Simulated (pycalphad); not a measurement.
**Phase fractions of Ti-7.514Si-3.802V (wt.%)**

Source of the numbers: pycalphad with the COST 507 light-alloy database (1999); pressure 1 atm. These are 1990s assessments: newer ones move some temperatures and phases. The system is extrapolated from its subsystems; higher-order compounds may be missing. Phase fractions are per mole of atoms. Kinetics are ignored, which matters at the lower temperatures.

```csv
T (°C),LIQUID,BCC_A2,SI3TI5,SITI3,HCP_A3
1377,1.000,-,-,-,-
1277,-,0.777,0.223,-,-
1177,-,0.762,0.238,-,-
1077,-,0.688,0.139,0.172,-
977,-,0.590,-,0.410,-
877,-,0.566,-,0.434,-
777,-,0.547,-,0.453,-
677,-,0.203,-,0.467,0.330
577,-,0.094,-,0.475,0.431
477,-,0.051,-,0.480,0.468
377,-,0.040,-,0.482,0.478
277,-,0.036,-,0.483,0.481
```

Database names, with the compositions (at.%) that they take in these runs: SI3TI5: Ti 64 Si 36; SITI3: Ti 75 Si 25. BCC_A2 is bcc; HCP_A3 is hcp.
